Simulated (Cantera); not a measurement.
A Cantera script and what it prints.

```python
import numpy as np
import cantera as ct

gas_names = """
    O2 S2
""".split()
cond_names = """
    Fe(a) FeO(s) FeS(c) Fe2O3(s) Fe3O4(s)
""".split()


def load(file, names, dense=False):
    # The tables refer to 1 bar. Condensed volumes are neglected.
    table = {s.name: s for s in ct.Species.list_from_file(file)}
    out = []
    for n in names:
        d = dict(table[n].input_data)
        d["thermo"] = dict(d["thermo"], **{"reference-pressure": 1e5})
        if dense:
            d["equation-of-state"] = {"model": "constant-volume", "density": "1e6 g/cm^3"}
        out.append(ct.Species.from_dict(d))
    return out


species = {s.name: s for s in load("nasa_gas.yaml", gas_names) + load("nasa_condensed.yaml", cond_names)}
T = 1125
g = {n: (s.thermo.h(T) - T * s.thermo.s(T)) / (ct.gas_constant * T * np.log(10)) for n, s in species.items()}
valid = cond_names  # the entries whose range holds T


def stable(la, lb):
    # potentials (over RT ln 10) of the two non-metals from log10 p(O2) and log10 p(S2) in bar
    mu = {}
    mu["O"] = (g["O2"] + la) / 2
    mu["S"] = (g["S2"] + lb) / 2
    cost = {}
    for n in valid:
        c = species[n].composition
        cost[n] = (g[n] - sum(c.get(e, 0) * m for e, m in mu.items())) / c["Fe"]
    return min(cost, key=cost.get)


results = []
for lb in [1, -0.8, -2.6, -4.5, -6.3, -8.1, -9.9, -11.7, -13.5, -15.4, -17.2, -19]:
    row = [stable(la, lb) for la in [-31, -29.6, -28.2, -26.8, -25.4, -24, -22.5, -21.1, -19.7, -18.3, -16.9, -15.5, -14.1, -12.7, -11.3, -9.9, -8.5, -7, -5.6, -4.2, -2.8, -1.4, 0]]
    results.append(row)
    print(f"{lb:6.1f}  " + " ".join(f"{valid.index(n):x}" for n in row))
print("key: " + ", ".join(f"{i:x} {n}" for i, n in enumerate(valid)))
```

Output:

```
   1.0  2 2 2 2 2 2 2 2 2 2 2 2 2 2 2 4 4 3 3 3 3 3 3
  -0.8  2 2 2 2 2 2 2 2 2 2 2 2 2 2 4 4 4 3 3 3 3 3 3
  -2.6  2 2 2 2 2 2 2 2 2 2 2 2 2 4 4 4 4 3 3 3 3 3 3
  -4.5  2 2 2 2 2 2 2 2 2 2 2 2 4 4 4 4 4 3 3 3 3 3 3
  -6.3  2 2 2 2 2 2 2 2 2 2 2 1 4 4 4 4 4 3 3 3 3 3 3
  -8.1  2 2 2 2 2 2 2 2 2 2 1 1 4 4 4 4 4 3 3 3 3 3 3
  -9.9  0 0 0 0 0 0 0 0 0 1 1 1 4 4 4 4 4 3 3 3 3 3 3
 -11.7  0 0 0 0 0 0 0 0 0 1 1 1 4 4 4 4 4 3 3 3 3 3 3
 -13.5  0 0 0 0 0 0 0 0 0 1 1 1 4 4 4 4 4 3 3 3 3 3 3
 -15.4  0 0 0 0 0 0 0 0 0 1 1 1 4 4 4 4 4 3 3 3 3 3 3
 -17.2  0 0 0 0 0 0 0 0 0 1 1 1 4 4 4 4 4 3 3 3 3 3 3
 -19.0  0 0 0 0 0 0 0 0 0 1 1 1 4 4 4 4 4 3 3 3 3 3 3
key: 0 Fe(a), 1 FeO(s), 2 FeS(c), 3 Fe2O3(s), 4 Fe3O4(s)
```

Source: NASA polynomial tables (part measured, part estimated), evaluated in Cantera. FeO, FeS: taken at fixed stoichiometry. Part of the grid cannot be reached: there another gas would pass 10 bar, or a non-metal would condense.
